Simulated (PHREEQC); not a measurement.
A made-up water analysis in mg/kgw, 25 °C, pH 7.39, pe 8.6: Na 143; K 204; Ca 49.3; Mg 37.2; Cl 152; S(6) as SO4 172; Alkalinity as HCO3 535; Li 0.0191; Ba 0.641; N(5) as NO3 28.8; O(0) (dissolved oxygen) 1.67; Cd 8.4.

Valence states are taken as typed.

All values are PHREEQC results (ion-association model, wateq4f.dat), not measurements.

Task: The ionic strength comes out as 0.0202 mol/kgw. What activity coefficients do SO4-2, Ba+2, Mg+2, Ca+2, K+ get?

Result: SO4-2 0.58, Ba+2 0.58, Mg+2 0.59, Ca+2 0.59, K+ 0.87.

This is a speciation only: nothing precipitates in the calculation. Examples of supersaturated solids here: Otavite, Barite. Others may be too. Complexes and solids missing from the database can't appear. The database's cadmium carbonate complexes are estimates of doubtful size.
